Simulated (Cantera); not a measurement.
A freely propagating, adiabatic, planar premixed flame of C2H6 : O2 : N2 = 1 : 2.92 : 11 (molar parts), equivalence ratio 1.2, unburnt at 450 K and 0.130 bar; mixture-averaged transport, grid criteria slope 0.08 and curve 0.16, no radiation.

Computed with Cantera and GRI-Mech 3.0 (53 species, 325 reactions). Burning velocities carry a grid error of a few per cent, more on coarse grids.

**Question.** What does this change do: O2 2.92 to 2.2 parts?

**Answer.** 
```
quantity                    before      after
------------------------  --------  ---------
laminar burning velocity  103 cm/s  27.2 cm/s
thermal thickness          2.06 mm    5.93 mm
peak x(CH4)                0.00349    0.00644
peak x(C2H4)               0.00633    0.00958
peak x(H2)                  0.0401     0.0772
```
